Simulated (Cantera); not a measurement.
Mixture: C2H4 : O2 : N2 = 1 : 7.32 : 27.5 (molar parts), at 10.0 bar, adiabatic and at constant volume. Ignition delay is the time to a rise of 400 K.

Computed with Cantera and GRI-Mech 3.0 (53 species, 325 reactions). GRI-Mech 3.0 was tuned for natural gas; its chemistry of ethylene as a main component is partial and can be far from experiment.

Task: What does this change do: constant pressure in place of constant volume?

Result: 
| quantity | before | after |
|---|---|---|
| delay at 1050 K | 32.9 ms | 33.0 ms |
| delay at 1150 K | 3.31 ms | 3.33 ms |
| delay at 1250 K | 0.310 ms | 0.315 ms |
| delay at 1350 K | 39.6 µs | 41.6 µs |
| delay at 1450 K | 10.9 µs | 11.9 µs |
| apparent activation energy between 1350 and 1450 K | 210 kJ/mol | 200 kJ/mol |
